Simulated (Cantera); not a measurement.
Input (Python, Cantera):

```python
import numpy as np
import cantera as ct

gas = ct.Solution("gri30.yaml")
gas.TPX = 1150, 21000, {'CH4': 1, 'O2': 5.13, 'N2': 16}
reactor = ct.IdealGasReactor(gas, energy="on", clone=False)
net = ct.ReactorNet([reactor])
net.rtol, net.atol = 1e-08, 1e-16
show = ['CH4', 'O2', 'O', 'H2O2', 'CH2CO']
times = np.geomspace(5e-06, 0.7, 11)

steps = ct.SolutionArray(gas, extra=["t"])
rows = []
print(f"{'t/s':>10s}{'T/K':>9s}{'P/Pa':>11s}" + "".join(f"{s:>11s}" for s in show))
for t in times:
    while net.time < t:
        t_next = net.step()
        steps.append(gas.state, t=t_next)
    rows.append([np.interp(t, steps.t, y) for y in (steps.T, steps.P, *steps(*show).X.T)])
    print(f"{t:10.3e}{rows[-1][0]:9.1f}{rows[-1][1]:11.4g}" + "".join(f"{x:11.3e}" for x in rows[-1][2:]))
rate = np.gradient(steps.T, steps.t)
print("integrator steps:", len(steps.t))
if steps.T.max() > steps.T[0] + 200:
    print(f"time of steepest temperature rise: {steps.t[rate.argmax()]:.4e} s")
gas.TPX = 1150, 21000, {'CH4': 1, 'O2': 5.13, 'N2': 16}
gas.equilibrate("UV")
print(f"equilibrium (UV): T = {gas.T:.1f} K  " + "  ".join(f"{s} {gas[s].X[0]:.3e}" for s in show))
```

It prints:

```
       t/s      T/K       P/Pa        CH4         O2          O       H2O2      CH2CO
 5.000e-06   1150.0    2.1e+04  4.519e-02  2.318e-01  1.505e-13  1.811e-14  4.004e-33
 1.635e-05   1150.0    2.1e+04  4.519e-02  2.318e-01  8.234e-13  1.928e-13  2.779e-30
 5.348e-05   1150.0    2.1e+04  4.519e-02  2.318e-01  2.048e-12  2.046e-12  2.772e-27
 1.749e-04   1150.0    2.1e+04  4.519e-02  2.318e-01  4.295e-12  2.145e-11  1.579e-24
 5.720e-04   1150.0    2.1e+04  4.519e-02  2.318e-01  1.187e-11  2.148e-10  7.280e-22
 1.871e-03   1150.0    2.1e+04  4.519e-02  2.318e-01  4.064e-11  1.867e-09  3.445e-19
 6.119e-03   1150.0    2.1e+04  4.519e-02  2.318e-01  1.961e-10  1.139e-08  2.783e-16
 2.001e-02   1150.0    2.1e+04  4.518e-02  2.318e-01  1.792e-09  3.168e-08  1.116e-12
 6.544e-02   1151.0  2.102e+04  4.504e-02  2.317e-01  8.741e-09  1.001e-07  2.155e-09
 2.140e-01   2283.2  4.189e+04  7.354e-21  1.378e-01  2.598e-03  8.706e-08  2.863e-23
 7.000e-01   2265.8  4.155e+04  5.664e-21  1.339e-01  2.318e-03  8.208e-08  2.010e-23
integrator steps: 2125
time of steepest temperature rise: 1.7029e-01 s
equilibrium (UV): T = 2265.0 K  CH4 8.681e-21  O2 1.337e-01  O 2.306e-03  H2O2 8.186e-08  CH2CO 2.594e-23
```

Detailed kinetics in Cantera: GRI-Mech 3.0 (53 species, 325 reactions).
